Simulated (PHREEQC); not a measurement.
Part of a PHREEQC output (ion-association model, wateq4f.dat) (species under 1e-09 mol/kgw left out):

```
Initial solution 1.

-----------------------------Solution composition------------------------------

	Elements           Molality       Moles

	B                 2.100e-03   2.100e-03
	F                 8.660e-02   8.660e-02
	N(-3)             4.000e-04   4.000e-04
	S(6)              1.200e-01   1.200e-01
	Si                2.000e-04   2.000e-04

----------------------------Description of solution----------------------------

                                       pH  =   0.937      Charge balance
                                       pe  =   4.000
                        Activity of water  =   0.994
                 Ionic strength (mol/kgw)  =   1.650e-01
                       Mass of water (kg)  =   1.000e+00
                 Total alkalinity (eq/kg)  =  -3.262e-01
                       Temperature (°C)  =  25.00
                  Electrical balance (eq)  =  -8.716e-13
 Percent error, 100*(Cat-|An|)/(Cat+|An|)  =  -0.00
                               Iterations  =  17
                                  Total H  = 1.113332e+02
                                  Total O  = 5.598623e+01

----------------------------Distribution of species----------------------------

                                               Log       Log       Log    mole V
   Species          Molality    Activity  Molality  Activity     Gamma  cm³/mol

   H+              1.436e-01   1.156e-01    -0.843    -0.937    -0.094      0.00
   H2O             5.551e+01   9.943e-01     1.744    -0.002     0.000     18.07
B             2.100e-03
   BF4-            2.087e-03   1.459e-03    -2.681    -2.836    -0.155     (0)
   BF3OH-          1.267e-05   8.856e-06    -4.897    -5.053    -0.155     (0)
   H3BO3           3.204e-07   3.328e-07    -6.494    -6.478     0.017     (0)
   BF2(OH)2-       2.856e-07   1.997e-07    -6.544    -6.700    -0.155     (0)
F             8.660e-02
   HF              5.806e-02   6.031e-02    -1.236    -1.220     0.017     (0)
   H2F2            9.125e-03   9.478e-03    -2.040    -2.023     0.017     (0)
   BF4-            2.087e-03   1.459e-03    -2.681    -2.836    -0.155     (0)
   F-              4.815e-04   3.478e-04    -3.317    -3.459    -0.141     (0)
   SiF6-2          2.000e-04   6.367e-05    -3.699    -4.196    -0.497     (0)
   HF2-            1.114e-04   8.049e-05    -3.953    -4.094    -0.141     (0)
   BF3OH-          1.267e-05   8.856e-06    -4.897    -5.053    -0.155     (0)
   BF2(OH)2-       2.856e-07   1.997e-07    -6.544    -6.700    -0.155     (0)
N(-3)         4.000e-04
   NH4+            3.688e-04   2.784e-04    -3.433    -3.555    -0.122     (0)
   NH4SO4-         3.124e-05   2.347e-05    -4.505    -4.630    -0.124     (0)
S(6)          1.200e-01
   HSO4-           9.910e-02   7.355e-02    -1.004    -1.133    -0.129     (0)
   SO4-2           2.087e-02   6.544e-03    -1.680    -2.184    -0.504     (0)
   NH4SO4-         3.124e-05   2.347e-05    -4.505    -4.630    -0.124     (0)
Si            2.000e-04
   SiF6-2          2.000e-04   6.367e-05    -3.699    -4.196    -0.497     (0)

------------------------------Saturation indices-------------------------------

  Phase               SI** log IAP   log K(298 K,   1 atm)

  Chalcedony       -6.33     -9.88   -3.55  SiO2
  Cristobalite     -6.29     -9.88   -3.59  SiO2
  H2(g)            -9.87    -13.02   -3.15  H2
  H2O(g)           -1.51     -0.00    1.51  H2O
  NH3(g)          -13.63    -11.86    1.77  NH3
  O2(g)           -63.44    -66.34   -2.89  O2
  Quartz           -5.90     -9.88   -3.98  SiO2
  Silicagel        -6.86     -9.88   -3.02  SiO2
  SiO2(a)          -7.17     -9.88   -2.71  SiO2

**For a gas, SI = log10(fugacity). Fugacity = pressure * phi / 1 atm.
  For ideal gases, phi = 1.
```

What share of the S does its main species hold, and what mean charge does dissolved S carry?

HSO4- holds 83 % of the S; over all its species the charge per S is -1.17.

No solid was allowed to form. wateq4f.dat counts part of the HF as a dimer, H2F2, which phreeqc.dat doesn't know; its constant is uncertain. SiF6-2 is the database's only silicon fluoride. Real BF4- forms and hydrolyses slowly; the run takes it at equilibrium. Rows of some solids may be left out of the saturation table. The pe isn't typed and stays at its default of 4, so the indices of metals, sulfur and redox gases mean little.
